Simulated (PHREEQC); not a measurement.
PHREEQC input (ion-association model, phreeqc.dat):

```
SOLUTION 1
  temp 25
  units mmol/kgw
  pH 7 charge
  S(6) 3.7
  Ca 3.7
  Si 0.0055
END
```

Output:

```
Initial solution 1.

-----------------------------Solution composition------------------------------

	Elements           Molality       Moles

	Ca                3.700e-03   3.700e-03
	S(6)              3.700e-03   3.700e-03
	Si                5.500e-06   5.500e-06

----------------------------Description of solution----------------------------

                                       pH  =   7.010      Charge balance
                                       pe  =   4.000
    Specific Conductance (µS/cm,  25°C)  = 725
                        Density (g/cm³)  =   0.99755
                               Volume (L)  =   1.00296
                        Activity of water  =   1.000
                 Ionic strength (mol/kgw)  =   1.209e-02
                       Mass of water (kg)  =   1.000e+00
                 Total alkalinity (eq/kg)  =   4.607e-18
                       Temperature (°C)  =  25.00
                  Electrical balance (eq)  =  -6.441e-14
 Percent error, 100*(Cat-|An|)/(Cat+|An|)  =  -0.00
                               Iterations  =   4
                                  Total H  = 1.110125e+02
                                  Total O  = 5.552104e+01

----------------------------Distribution of species----------------------------

                                               Log       Log       Log    mole V
   Species          Molality    Activity  Molality  Activity     Gamma  cm³/mol

   OH-             1.160e-07   1.035e-07    -6.935    -6.985    -0.050     -4.02
   H+              1.078e-07   9.781e-08    -6.967    -7.010    -0.042      0.00
   H2O             5.551e+01   9.999e-01     1.744    -0.000     0.000     18.07
Ca            3.700e-03
   Ca+2            3.022e-03   1.960e-03    -2.520    -2.708    -0.188    -17.90
   CaSO4           6.776e-04   6.795e-04    -3.169    -3.168     0.001      7.50
   CaOH+           3.720e-09   3.326e-09    -8.429    -8.478    -0.049     (0)
   CaHSO4+         4.887e-10   4.369e-10    -9.311    -9.360    -0.049     (0)
H(0)          1.351e-25
   H2              6.754e-26   6.773e-26   -25.170   -25.169     0.001     28.61
O(0)          0.000e+00
   O2              0.000e+00   0.000e+00   -42.043   -42.042     0.001     30.40
S(6)          3.700e-03
   SO4-2           3.022e-03   1.949e-03    -2.520    -2.710    -0.190     14.81
   CaSO4           6.776e-04   6.795e-04    -3.169    -3.168     0.001      7.50
   HSO4-           2.073e-08   1.854e-08    -7.683    -7.732    -0.049     40.35
   CaHSO4+         4.887e-10   4.369e-10    -9.311    -9.360    -0.049     (0)
Si            5.500e-06
   H4SiO4          5.491e-06   5.506e-06    -5.260    -5.259     0.001     52.08
   H3SiO4-         9.292e-09   8.300e-09    -8.032    -8.081    -0.049     28.05
   H2SiO4-2        8.893e-15   5.772e-15   -14.051   -14.239    -0.188     (0)

------------------------------Saturation indices-------------------------------

  Phase               SI** log IAP   log K(298 K,   1 atm)

  Chalcedony       -1.71     -5.26   -3.55  SiO2
  Gypsum           -0.84     -5.42   -4.58  CaSO4:2H2O
  H2(g)           -22.07    -25.17   -3.10  H2
  H2O(g)           -1.50     -0.00    1.50  H2O
  O2(g)           -39.15    -42.04   -2.89  O2
  Quartz           -1.28     -5.26   -3.98  SiO2
  SiO2(a)          -2.55     -5.26   -2.71  SiO2

**For a gas, SI = log10(fugacity). Fugacity = pressure * phi / 1 atm.
  For ideal gases, phi = 1.
```

No solid was allowed to form. Species that the database lacks are ignored. Rows of some solids may be left out of the saturation table. The pe isn't typed and stays at its default of 4, so the indices of metals, sulfur and redox gases mean little.
